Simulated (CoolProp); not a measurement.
The fluid at 293.15 K and 1.05 MPa flows at 14 m/s in a round tube of 1 mm bore and 0.25 µm roughness, fully developed (64/Re and Nu = 3.66 if laminar; Colebrook and Gnielinski if turbulent). The same conditions are run with several fluids, on thermodynamics alone (safety and materials aside).

The numbers come from the reference Helmholtz-energy equation of state of each fluid (methane: Setzmann 1991; oxygen: Schmidt 1985; normal hydrogen: Leachman 2009; C2F6 (R116): Lemmon 2006; CHF3 (R23): Penoncello 2003) in CoolProp.

Problem. Rank methane, oxygen, normal hydrogen, C2F6 (R116), CHF3 (R23) by Reynolds number, highest first.

Solution. C2F6 (R116) (68000), CHF3 (R23) (31400), oxygen (9490), methane (8830), normal hydrogen (1370)

| fluid | Darcy friction factor | pressure drop (Pa/m) | heat-transfer coefficient (W/(m² K)) | mass flow (kg/h) |
|---|---|---|---|---|
| methane | 0.0323 | 22300 | 939 | 0.279 |
| oxygen | 0.0317 | 43100 | 761 | 0.550 |
| normal hydrogen | 0.0466 | 3940 | 676 | 0.0342 |
| C2F6 (R116) | 0.0205 | 137000 | 2230 | 2.69 |
| CHF3 (R23) | 0.0239 | 77700 | 1210 | 1.31 |

Transport values come from each fluid's own correlations; those of C2F6 (R116) are estimates that may be off by 10 % or more.
